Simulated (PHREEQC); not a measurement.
PHREEQC input (Pitzer model, pitzer.dat):

```
SOLUTION 1
  temp 5
  units mol/kgw
  pH 7 charge
  K 2.384
  S(6) 0.042
  Cl 3
  Na 3
END
```

Output (species under 1e-08 mol/kgw left out):

```
Initial solution 1.

-----------------------------Solution composition------------------------------

	Elements           Molality       Moles

	Cl                3.000e+00   3.000e+00
	K                 2.384e+00   2.384e+00
	Na                3.000e+00   3.000e+00
	S(6)              4.200e-02   4.200e-02

----------------------------Description of solution----------------------------

                                       pH  =  15.208      Charge balance
                                       pe  =   4.000
    Specific Conductance (µS/cm,   5°C)  = 211588
                        Density (g/cm³)  =   1.19996
                               Volume (L)  =   1.09311
                        Activity of water  =   0.803
                 Ionic strength (mol/kgw)  =   5.426e+00
                       Mass of water (kg)  =   1.000e+00
                 Total alkalinity (eq/kg)  =   2.300e+00
                       Temperature (°C)  =   5.00
                  Electrical balance (eq)  =  -8.280e-11
 Percent error, 100*(Cat-|An|)/(Cat+|An|)  =  -0.00
                               Iterations  =  20
                         Gamma iterations  =   6
                      Osmotic coefficient  =   1.13226
                         Density of water  =   0.99996
                                  Total H  = 1.133124e+02
                                  Total O  = 5.797422e+01

----------------------------Distribution of species----------------------------

                                                    MacInnes  MacInnes
                                MacInnes       Log       Log       Log    mole V
   Species          Molality    Activity  Molality  Activity     Gamma  cm³/mol

   OH-             2.300e+00   2.419e+00     0.362     0.384     0.022      2.20
   H2O             5.551e+01   8.035e-01     1.744    -0.095     0.000     18.02
Cl            3.000e+00
   Cl-             3.000e+00   1.680e+00     0.477     0.225    -0.252     19.16
K             2.384e+00
   K+              2.384e+00   1.885e+00     0.377     0.275    -0.102     11.79
Na            3.000e+00
   Na+             3.000e+00   2.389e+00     0.477     0.378    -0.099      0.49
S(6)          4.200e-02
   SO4-2           4.200e-02   4.046e-04    -1.377    -3.393    -2.016     22.83

------------------------------Saturation indices-------------------------------

  Phase               SI** log IAP   log K(278 K,   1 atm)

  Arcanite         -0.64     -2.84   -2.20  K2SO4
  Glaserite        -1.46     -5.58   -4.12  NaK3(SO4)2
  H2O(g)           -2.15     -0.10    2.06  H2O
  Halite           -0.92      0.60    1.52  NaCl
  Mirabilite       -1.34     -3.59   -2.25  Na2SO4:10H2O
  Misenite       -101.99   -112.80  -10.81  K8H6(SO4)7
  Sylvite          -0.14      0.50    0.64  KCl
  Thenardite       -2.43     -2.64   -0.20  Na2SO4

**For a gas, SI = log10(fugacity). Fugacity = pressure * phi / 1 atm.
  For ideal gases, phi = 1.
```

This is a speciation only: nothing precipitates in the calculation. In brines, pH and single-ion activities rest on the MacInnes convention. Constants without temperature data keep their 25 °C values here. Rows of some solids may be left out of the saturation table. The pe isn't typed and stays at its default of 4, so the indices of metals, sulfur and redox gases mean little. Solids whose constants lack an enthalpy keep their 25 °C log K in the table.
